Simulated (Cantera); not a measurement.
A closed system holds: 1 mol acetone, 1.3 mol H2O, 3.7 mol H2, held at 948.15 K and 1.00 bar.

Equilibrium computed with Cantera from the NASA thermochemical tables; the gas is ideal and each condensed phase is pure. Candidate condensed phases: C, C6H6, C7H8, C8H18, H2O; 110 gas species. The feed counts by its element totals alone. Kinetics and transport are ignored.

Base state: H2 0.682, CO 0.127, H2O 0.0834, CH4 0.0797, CO2 0.0280 (mole fractions); condensed: C(graphite).

Q: What changes in the equilibrium state with this change: pressure from 1.00 bar to 8.80 bar?

A: 
```tsv
species	before	after
H2	0.682	0.429
CH4	0.0797	0.277
H2O	0.0834	0.196
CO	0.127	0.0538
CO2	0.0280	0.0445
C2H6	1.02e-6	1.95e-5
C(graphite), mol	0.974	0.453
```
